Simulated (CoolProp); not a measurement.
The fluid at 293.15 K and 2.18 MPa is compressed adiabatically to 4.58 MPa with isentropic efficiency 0.9. The same conditions are run with several fluids, on thermodynamics alone (safety and materials aside).

Model: reference Helmholtz-energy equation of state of each fluid (hydrogen chloride: Thol 2018; CHF3 (R23): Penoncello 2003; nitrogen: Span 2000; methane: Setzmann 1991; dry air: Lemmon 2000), in CoolProp. Blends and air are pseudo-pure fits.

### Question
Rank hydrogen chloride, CHF3 (R23), nitrogen, methane, dry air by work (kJ/kg), highest first.

### Answer
methane (132), nitrogen (80.3), dry air (77.4), hydrogen chloride (51.9), CHF3 (R23) (23.9)

```csv
fluid,final temperature (K),final phase,final density (kg/m³)
hydrogen chloride,367.0,gas,64.2
CHF3 (R23),340.8,gas,150
nitrogen,370.9,supercritical,41.1
methane,355.0,gas,25.8
dry air,370.9,supercritical,42.7
```
